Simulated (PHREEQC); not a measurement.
**Metal-bearing waste water: speciation**

Solution (65 °C): 0.0045 mol/kgw ZnSO4 and 0.063 mol/kgw NaCl. Closed to the air; pH follows from the charge balance.

Equilibrium calculation in PHREEQC: ion-association model, wateq4f.dat.

### Question
Give the saturation index SI = log(IAP/K) of Zincite(c) (ZnO), Goslarite (ZnSO4:7H2O), Halite (NaCl), before anything precipitates. Which could form?

### Answer
Zincite(c) -1.37; Goslarite -4.13; Halite -4.29. All of them are undersaturated. (pH 5.40.)

At this temperature some constants are extrapolated from 25 °C, and those without enthalpy data are left unchanged.

A positive SI says that a solid can form, not how fast.
